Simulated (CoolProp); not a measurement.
A single-stage vapour-compression cycle with isopentane: evaporating at 307.15 K (dew point), condensing at 333.15 K (bubble point), superheat 2 K, subcooling 0 K, compressor efficiency 0.7, no pressure losses. Each further row changes one setting.

Computed with CoolProp (reference Helmholtz-energy equation of state, Lemmon 2006). It is a short technical equation, of lower accuracy than the large ones.

```json
[
 {"case": "as stated", "cooling COP": "7.34", "pressure ratio": "2.19", "discharge temperature (K)": "333.8", "refrigerating effect (kJ/kg)": "280", "volumetric capacity (kJ/m³)": "1030"},
 {"case": "evaporating temperature 312.15 K", "cooling COP": "9.44", "pressure ratio": "1.86", "discharge temperature (K)": "333.9", "refrigerating effect (kJ/kg)": "287", "volumetric capacity (kJ/m³)": "1230"},
 {"case": "condensing temperature 328.15 K", "cooling COP": "9.33", "pressure ratio": "1.90", "discharge temperature (K)": "329.4", "refrigerating effect (kJ/kg)": "292", "volumetric capacity (kJ/m³)": "1080"},
 {"case": "subcooling 5 K", "cooling COP": "7.67", "pressure ratio": "2.19", "discharge temperature (K)": "333.8", "refrigerating effect (kJ/kg)": "292", "volumetric capacity (kJ/m³)": "1080"},
 {"case": "superheat 12 K", "cooling COP": "7.49", "pressure ratio": "2.19", "discharge temperature (K)": "343.8", "refrigerating effect (kJ/kg)": "297", "volumetric capacity (kJ/m³)": "1060"},
 {"case": "compressor efficiency 0.6", "cooling COP": "6.29", "pressure ratio": "2.19", "discharge temperature (K)": "337.1", "refrigerating effect (kJ/kg)": "280", "volumetric capacity (kJ/m³)": "1030"}
]
```
